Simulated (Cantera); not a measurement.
A Cantera script and its output.

```python
import numpy as np
import cantera as ct

gas = ct.Solution("gri30.yaml")
gas.TPX = 1425, 110000, {'CH4': 1, 'O2': 2.5, 'N2': 16.7}
reactor = ct.IdealGasReactor(gas, energy="on", clone=False)
net = ct.ReactorNet([reactor])
net.rtol, net.atol = 1e-08, 1e-16
show = ['CH4', 'O2', 'H2O2', 'CH2CO', 'NO']
times = np.geomspace(1e-06, 0.1, 10)

steps = ct.SolutionArray(gas, extra=["t"])
rows = []
print(f"{'t/s':>10s}{'T/K':>9s}{'P/Pa':>11s}" + "".join(f"{s:>11s}" for s in show))
for t in times:
    while net.time < t:
        t_next = net.step()
        steps.append(gas.state, t=t_next)
    rows.append([np.interp(t, steps.t, y) for y in (steps.T, steps.P, *steps(*show).X.T)])
    print(f"{t:10.3e}{rows[-1][0]:9.1f}{rows[-1][1]:11.4g}" + "".join(f"{x:11.3e}" for x in rows[-1][2:]))
rate = np.gradient(steps.T, steps.t)
print("integrator steps:", len(steps.t))
if steps.T.max() > steps.T[0] + 200:
    print(f"time of steepest temperature rise: {steps.t[rate.argmax()]:.4e} s")
gas.TPX = 1425, 110000, {'CH4': 1, 'O2': 2.5, 'N2': 16.7}
gas.equilibrate("UV")
print(f"equilibrium (UV): T = {gas.T:.1f} K  " + "  ".join(f"{s} {gas[s].X[0]:.3e}" for s in show))
```

Result:

```
       t/s      T/K       P/Pa        CH4         O2       H2O2      CH2CO         NO
 1.000e-06   1425.0    1.1e+05  4.950e-02  1.238e-01  1.165e-11  7.858e-26  4.517e-19
 3.594e-06   1425.0    1.1e+05  4.950e-02  1.238e-01  1.400e-10  1.868e-22  8.150e-18
 1.292e-05   1425.0    1.1e+05  4.950e-02  1.238e-01  1.418e-09  1.571e-19  5.410e-17
 4.642e-05   1425.0    1.1e+05  4.950e-02  1.238e-01  9.363e-09  9.514e-17  2.994e-16
 1.668e-04   1425.0    1.1e+05  4.950e-02  1.238e-01  3.452e-08  1.033e-13  2.569e-15
 5.995e-04   1425.1    1.1e+05  4.943e-02  1.237e-01  5.521e-08  3.484e-10  4.677e-14
 2.154e-03   1432.7  1.106e+05  4.804e-02  1.229e-01  3.868e-07  7.268e-07  1.319e-12
 7.743e-03   2550.6  1.988e+05  2.362e-17  2.527e-02  1.588e-07  2.085e-19  4.755e-03
 2.783e-02   2543.0  1.982e+05  2.409e-17  2.358e-02  1.511e-07  2.038e-19  8.401e-03
 1.000e-01   2542.9  1.982e+05  2.409e-17  2.355e-02  1.509e-07  2.037e-19  8.460e-03
integrator steps: 2025
time of steepest temperature rise: 3.5171e-03 s
equilibrium (UV): T = 2542.9 K  CH4 3.310e-17  O2 2.355e-02  H2O2 1.509e-07  CH2CO 2.372e-19  NO 8.460e-03
```

Computed with Cantera and GRI-Mech 3.0 (53 species, 325 reactions).
